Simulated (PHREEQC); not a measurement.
PHREEQC input (ion-association model, phreeqc.dat):

```
SOLUTION 1
  temp 21
  units mmol/kgw
  pH 7 charge
  F 2.6
  N(-3) 2.6
  Si 0.0005
END
```

Output (species under 1e-08 mol/kgw left out):

```
Initial solution 1.

-----------------------------Solution composition------------------------------

	Elements           Molality       Moles

	F                 2.600e-03   2.600e-03
	N(-3)             2.600e-03   2.600e-03
	Si                5.000e-07   5.000e-07

----------------------------Description of solution----------------------------

                                       pH  =   6.315      Charge balance
                                       pe  =   4.000
    Specific Conductance (µS/cm,  21°C)  = 294
                        Density (g/cm³)  =   0.99804
                               Volume (L)  =   1.00206
                        Activity of water  =   1.000
                 Ionic strength (mol/kgw)  =   2.598e-03
                       Mass of water (kg)  =   1.000e+00
                 Total alkalinity (eq/kg)  =   8.130e-15
                       Temperature (°C)  =  21.00
                  Electrical balance (eq)  =   4.439e-14
 Percent error, 100*(Cat-|An|)/(Cat+|An|)  =   0.00
                               Iterations  =   4
                                  Total H  = 1.110228e+02
                                  Total O  = 5.550622e+01

----------------------------Distribution of species----------------------------

                                               Log       Log       Log    mole V
   Species          Molality    Activity  Molality  Activity     Gamma  cm³/mol

   H+              5.096e-07   4.839e-07    -6.293    -6.315    -0.022      0.00
   OH-             1.620e-08   1.532e-08    -7.790    -7.815    -0.024     -4.26
   H2O             5.551e+01   9.999e-01     1.744    -0.000     0.000     18.05
F             2.600e-03
   F-              2.598e-03   2.456e-03    -2.585    -2.610    -0.024     -1.35
   HF              1.659e-06   1.660e-06    -5.780    -5.780     0.000     12.31
   HF2-            1.600e-08   1.514e-08    -7.796    -7.820    -0.024     21.88
N(-3)         2.600e-03
   NH4+            2.598e-03   2.454e-03    -2.585    -2.610    -0.025     17.85
   NH3             2.168e-06   2.170e-06    -5.664    -5.664     0.000     24.24
Si            5.000e-07
   H4SiO4          4.999e-07   5.002e-07    -6.301    -6.301     0.000     52.43

------------------------------Saturation indices-------------------------------

  Phase               SI** log IAP   log K(294 K,   1 atm)

  Chalcedony       -2.70     -6.30   -3.60  SiO2
  H2(g)           -20.67    -23.76   -3.09  H2
  H2O(g)           -1.61     -0.00    1.61  H2O
  NH3(g)           -7.54     -5.66    1.88  NH3
  O2(g)           -43.30    -46.16   -2.86  O2
  Quartz           -2.26     -6.30   -4.04  SiO2
  SiO2(a)          -3.56     -6.30   -2.75  SiO2

**For a gas, SI = log10(fugacity). Fugacity = pressure * phi / 1 atm.
  For ideal gases, phi = 1.
```

No solid was allowed to form. SiF6-2 is the database's only silicon fluoride. Rows of some solids may be left out of the saturation table. The pe isn't typed and stays at its default of 4, so the indices of metals, sulfur and redox gases mean little.
